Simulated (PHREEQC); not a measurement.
Part of a PHREEQC output (ion-association model, phreeqc.dat) (species under 1e-09 mol/kgw left out):

```
Initial solution 1.

-----------------------------Solution composition------------------------------

	Elements           Molality       Moles

	F                 9.180e-02   9.180e-02
	Tma               3.800e-03   3.800e-03

----------------------------Description of solution----------------------------

                                       pH  =   2.171      Charge balance
                                       pe  =   4.000
    Specific Conductance (µS/cm,  25°C)  = 2846
                        Density (g/cm³)  =   0.99813
                               Volume (L)  =   1.00399
                        Activity of water  =   0.998
                 Ionic strength (mol/kgw)  =   1.122e-02
                       Mass of water (kg)  =   1.000e+00
                 Total alkalinity (eq/kg)  =  -8.800e-02
                       Temperature (°C)  =  25.00
                  Electrical balance (eq)  =   5.091e-13
 Percent error, 100*(Cat-|An|)/(Cat+|An|)  =   0.00
                               Iterations  =   8
                                  Total H  = 1.111004e+02
                                  Total O  = 5.550622e+01

----------------------------Distribution of species----------------------------

                                               Log       Log       Log    mole V
   Species          Molality    Activity  Molality  Activity     Gamma  cm³/mol

   H+              7.418e-03   6.748e-03    -2.130    -2.171    -0.041      0.00
   H2O             5.551e+01   9.983e-01     1.744    -0.001     0.000     18.07
F             9.180e-02
   HF              7.800e-02   7.820e-02    -1.108    -1.107     0.001     12.50
   F-              8.634e-03   7.727e-03    -2.064    -2.112    -0.048     -1.25
   HF2-            2.584e-03   2.319e-03    -2.588    -2.635    -0.047     22.13
Tma           3.800e-03
   Tma+            3.800e-03   3.407e-03    -2.420    -2.468    -0.047     (0)

------------------------------Saturation indices-------------------------------

  Phase               SI** log IAP   log K(298 K,   1 atm)

  H2(g)           -12.39    -15.49   -3.10  H2
  H2O(g)           -1.50     -0.00    1.50  H2O
  O2(g)           -58.51    -61.40   -2.89  O2

**For a gas, SI = log10(fugacity). Fugacity = pressure * phi / 1 atm.
  For ideal gases, phi = 1.
```

What share of the F does its main species hold, and what mean charge does dissolved F carry?

HF holds 85 % of the F; over all its species the charge per F is -0.12.

This is a speciation only: nothing precipitates in the calculation. Species that the database lacks are ignored. (CH3)4N+ isn't in the database: it is added as a free cation with an ion size of 4 Å. Rows of some solids may be left out of the saturation table. The pe isn't typed and stays at its default of 4, so the indices of metals, sulfur and redox gases mean little. The printed conductance leaves out ions that have no diffusion coefficient in the database.
